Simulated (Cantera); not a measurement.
A closed system holds: 1 mol C₂H₄, 0.035 mol O₂, 5.5 mol N₂, held at 1 atm.

Cantera equilibrium calculation (NASA polynomials, part measured and part estimated; ideal gas, pure solids and liquids). Candidate condensed phases: C, C₆H₆, C₇H₈, C₈H₁₈, H₂O; 169 gas species. Ions and electrons are included (thermal ionisation). Equilibrium is a limit: real reactors are often held back by kinetics, nucleation or transport.

What share of the C ends up in condensed phases as a function of T (K), at 2000, 2500, 3000, 3500, 4000, 4500, 5000?


| T (K) | C condensed (%) | as |
|---|---|---|
| 2000 | 93.8 | C(graphite) |
| 2500 | 82.1 | C(graphite) |
| 3000 | 53.8 | C(graphite) |
| 3500 | 0.0 | - |
| 4000 | 0.0 | - |
| 4500 | 0.0 | - |
| 5000 | 0.0 | - |
